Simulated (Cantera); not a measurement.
## Reactions in the system B-Cl-H-N

Source: NASA polynomial tables (part measured, part estimated), evaluated in Cantera. Values are per mole of reaction as written; species without (g) are pure solids or liquids, kept so even where they would boil at 1 bar.

B + NH₄Cl = 2 H₂(g) + BN + Cl(g)

```
T (K)  ΔH° (kJ)  ΔS° (J/K)  ΔG° (kJ)  log10 K
-----  --------  ---------  --------  -------
300       184.9      340.5      82.8   -14.41
423       184.1      338.4      41.0    -5.06
448       183.7      337.5      32.5    -3.79
473       179.7      328.7      24.2    -2.68
498       179.8      328.9      16.0    -1.68
523       179.9      329.1       7.8    -0.78
548       179.9      329.1      -0.4     0.04
573       179.8      329.0      -8.7     0.79
598       179.7      328.8     -16.9     1.48
623       179.5      328.5     -25.1     2.11
648       179.3      328.1     -33.3     2.69
673       179.0      327.7     -41.5     3.22
```

B + 3 NH₄Cl = 3 N(g) + 12 H(g) + BCl₃(g)

```json
[
 {"T (K)": "300", "ΔH° (kJ)": "4574.9", "ΔS° (J/K)": "1836.6", "ΔG° (kJ)": "4023.9", "log10 K": "-700.62"},
 {"T (K)": "423", "ΔH° (kJ)": "4584.0", "ΔS° (J/K)": "1862.4", "ΔG° (kJ)": "3796.2", "log10 K": "-468.76"},
 {"T (K)": "448", "ΔH° (kJ)": "4584.9", "ΔS° (J/K)": "1864.6", "ΔG° (kJ)": "3749.6", "log10 K": "-437.17"},
 {"T (K)": "473", "ΔH° (kJ)": "4575.0", "ΔS° (J/K)": "1842.8", "ΔG° (kJ)": "3703.3", "log10 K": "-408.96"},
 {"T (K)": "498", "ΔH° (kJ)": "4577.4", "ΔS° (J/K)": "1847.9", "ΔG° (kJ)": "3657.2", "log10 K": "-383.59"},
 {"T (K)": "523", "ΔH° (kJ)": "4579.7", "ΔS° (J/K)": "1852.4", "ΔG° (kJ)": "3610.9", "log10 K": "-360.63"},
 {"T (K)": "548", "ΔH° (kJ)": "4581.8", "ΔS° (J/K)": "1856.2", "ΔG° (kJ)": "3564.6", "log10 K": "-339.76"},
 {"T (K)": "573", "ΔH° (kJ)": "4583.6", "ΔS° (J/K)": "1859.5", "ΔG° (kJ)": "3518.1", "log10 K": "-320.70"},
 {"T (K)": "598", "ΔH° (kJ)": "4585.3", "ΔS° (J/K)": "1862.3", "ΔG° (kJ)": "3471.6", "log10 K": "-303.23"},
 {"T (K)": "623", "ΔH° (kJ)": "4586.7", "ΔS° (J/K)": "1864.7", "ΔG° (kJ)": "3425.0", "log10 K": "-287.16"},
 {"T (K)": "648", "ΔH° (kJ)": "4587.9", "ΔS° (J/K)": "1866.6", "ΔG° (kJ)": "3378.3", "log10 K": "-272.32"},
 {"T (K)": "673", "ΔH° (kJ)": "4588.9", "ΔS° (J/K)": "1868.2", "ΔG° (kJ)": "3331.7", "log10 K": "-258.58"}
]
```
